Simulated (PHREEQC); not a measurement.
Part of a PHREEQC output (ion-association model, wateq4f.dat) (species under 1e-09 mol/kgw left out):

```
Initial solution 1.

-----------------------------Solution composition------------------------------

	Elements           Molality       Moles

	F                 3.250e-02   3.250e-02
	Si                5.000e-04   5.000e-04
	Tma               1.950e-02   1.950e-02

----------------------------Description of solution----------------------------

                                       pH  =   3.399      Charge balance
                                       pe  =   4.000
                        Activity of water  =   0.999
                 Ionic strength (mol/kgw)  =   2.045e-02
                       Mass of water (kg)  =   1.000e+00
                 Total alkalinity (eq/kg)  =  -1.300e-02
                       Temperature (°C)  =  25.00
                  Electrical balance (eq)  =  -1.495e-12
 Percent error, 100*(Cat-|An|)/(Cat+|An|)  =  -0.00
                               Iterations  =   9
                                  Total H  = 1.110234e+02
                                  Total O  = 5.550622e+01

----------------------------Distribution of species----------------------------

                                               Log       Log       Log    mole V
   Species          Molality    Activity  Molality  Activity     Gamma  cm³/mol

   H+              4.487e-04   3.988e-04    -3.348    -3.399    -0.051      0.00
   H2O             5.551e+01   9.992e-01     1.744    -0.000     0.000     18.07
F             3.250e-02
   F-              1.828e-02   1.583e-02    -1.738    -1.801    -0.063     (0)
   HF              9.422e-03   9.467e-03    -2.026    -2.024     0.002     (0)
   HF2-            6.642e-04   5.750e-04    -3.178    -3.240    -0.063     (0)
   SiF6-2          5.000e-04   2.902e-04    -3.301    -3.537    -0.236     (0)
   H2F2            2.324e-04   2.335e-04    -3.634    -3.632     0.002     (0)
Si            5.000e-04
   SiF6-2          5.000e-04   2.902e-04    -3.301    -3.537    -0.236     (0)
Tma           1.950e-02
   Tma+            1.950e-02   1.693e-02    -1.710    -1.771    -0.061     (0)

------------------------------Saturation indices-------------------------------

  Phase               SI** log IAP   log K(298 K,   1 atm)

  Chalcedony       -5.77     -9.32   -3.55  SiO2
  Cristobalite     -5.73     -9.32   -3.59  SiO2
  H2(g)           -14.80    -17.95   -3.15  H2
  H2O(g)           -1.51     -0.00    1.51  H2O
  O2(g)           -53.59    -56.48   -2.89  O2
  Quartz           -5.34     -9.32   -3.98  SiO2
  Silicagel        -6.30     -9.32   -3.02  SiO2
  SiO2(a)          -6.61     -9.32   -2.71  SiO2

**For a gas, SI = log10(fugacity). Fugacity = pressure * phi / 1 atm.
  For ideal gases, phi = 1.
```

Question: What share of the F does its main species hold, and what mean charge does dissolved F carry?

Answer: F- holds 56 % of the F; over all its species the charge per F is -0.61.

Precipitation was switched off in this run. (CH3)4N+ isn't in the database: it is added as a free cation with an ion size of 4 Å. SiF6-2 is the database's only silicon fluoride. Rows of some solids may be left out of the saturation table. The pe isn't typed and stays at its default of 4, so the indices of metals, sulfur and redox gases mean little.
